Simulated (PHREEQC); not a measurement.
Consider water at 25 °C with 0.9 mol/kgw NaBr, 0.2 mol/kgw KCl and 0.12 mol/kgw Na2CO3. Closed to the air; pH follows from the charge balance.

Equilibrium calculation in PHREEQC: Pitzer model, pitzer.dat.

Problem. Give the saturation index SI = log(IAP/K) of Nahcolite (NaHCO3), Kalicinite (KHCO3), Natron (Na2CO3:10H2O), Trona (Na3H(CO3)2:2H2O), Sylvite (KCl), Halite (NaCl), before anything precipitates. Which could form?

Solution. Nahcolite -2.60; Kalicinite -4.20; Natron -1.64; Trona -4.27; Sylvite -2.74; Halite -2.61. All of them are undersaturated. (pH 11.16.)

In brines, pH and single-ion activities rest on the MacInnes convention.

A positive SI says that a solid can form, not how fast.
